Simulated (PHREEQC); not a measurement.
Predominance of Fe at 10 °C: total Fe 0.002 mol/kgw, in an inert sodium salt; pH is set by adding NaOH or an inert acid, and the ionic strength runs from 0.0083 to 0.14 mol/kgw over the map. No CO2 enters from the air. The second axis is pe, inside the stability field of water, with full redox equilibrium. Solids allowed: Goethite, Magnetite. Others were left out.  Each point names the form that holds most of the Fe.

The numbers come from PHREEQC with the ion-association model, wateq4f.dat.

Q: At pe = -5.5, how does the predominant form change with pH (grid from 6 to 13, step 1)?

A: Fe+2 at pH 6; Magnetite (solid) at pH 7 to 11; Goethite (solid) at pH 12 to 13.

Q: At pe = 6.5, how does the predominant form change with pH (grid from 1 to 13, step 1)?

A: Fe+2 at pH 1 to 3; Goethite (solid) at pH 4 to 13.

Phases and species missing from the database can't appear, and slow reactions may keep a real system off this map. Constants without temperature data keep their 25 °C values here. Solid Fe(OH)2 and iron metal are not in the database.
